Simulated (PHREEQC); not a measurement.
City or well water (model solution)

A made-up water analysis in mmol/kgw, 25 °C, pH 6.6, pe 11:

```csv
constituent,mmol/kgw
Na,1.82
K,0.317
Ca,0.131
Mg,0.144
Cl,0.419
S(6),0.606
Alkalinity (meq/kgw),1.17
Si,0.000626
Ba,0.02
```

Valence states are taken as typed.

Computed with PHREEQC (ion-association model, wateq4f.dat).

This is a speciation only: nothing precipitates in the calculation.

Problem. Predict the charge-balance error.

Solution. charge-balance error -1.4 %.

Problem. In which forms is Ca present?

Solution. Ca+2 92 %, CaSO4 6.4 %, CaHCO3+ 1.1 % of the Ca.

The solution is supersaturated, for example in Barite, so a real one may precipitate; this is no full list.
